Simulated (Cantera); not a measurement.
Feed: 1 mol CHF3, 0.76 mol F2, held at 1677 °C and 0.280 bar.

These are equilibrium values from Cantera (NASA tables, ideal gas, pure condensed phases), not measurements of a reactor. Candidate condensed phases: C, C6H6, C7H8, C8H18; 95 gas species. Gases not in the tables: C2F6 and larger saturated fluorocarbons. Rates play no part.

Base state: HF 0.529, CF4 0.459, CF2 0.00933, CF3 0.00157, F 0.00148, CHF3 1.88e-5 (mole fractions); condensed: C(graphite).

Task: What changes in the equilibrium state with this change: temperature from 1677 °C to 1375 °C?

Result: 
```tsv
species	before	after
HF	0.529	0.532
CF4	0.459	0.468
CF2	0.00933	0.000411
F	0.00148	4.14e-5
CF3	0.00157	0.000125
CHF3	1.88e-5	1.16e-5
C(graphite), mol	0.111	0.120
```
